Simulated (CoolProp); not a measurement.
The fluid at 237.32 K and 0.289 MPa flows at 18 m/s in a round tube of 25 mm bore and 45 µm roughness, fully developed (64/Re and Nu = 3.66 if laminar; Colebrook and Gnielinski if turbulent). The same conditions are run with several fluids, on thermodynamics alone (safety and materials aside).

Model: reference Helmholtz-energy equation of state of each fluid (CHF3 (R23): Penoncello 2003; normal hydrogen: Leachman 2009; methane: Setzmann 1991; C2F6 (R116): Lemmon 2006; dry air: Lemmon 2000), in CoolProp. Blends and air are pseudo-pure fits.

### Question
Rank CHF3 (R23), normal hydrogen, methane, C2F6 (R116), dry air by Reynolds number, highest first.

### Answer
C2F6 (R116) (878000), CHF3 (R23) (408000), dry air (124000), methane (116000), normal hydrogen (17400)

```csv
fluid,Darcy friction factor,pressure drop (Pa/m),heat-transfer coefficient (W/(m² K)),mass flow (kg/h)
CHF3 (R23),0.0233,1630,448,344
normal hydrogen,0.0301,57.5,318,9.37
methane,0.0244,375,316,75.6
C2F6 (R116),0.0230,3230,895,690
dry air,0.0243,669,270,135
```

Transport values come from each fluid's own correlations; those of C2F6 (R116) are estimates that may be off by 10 % or more.
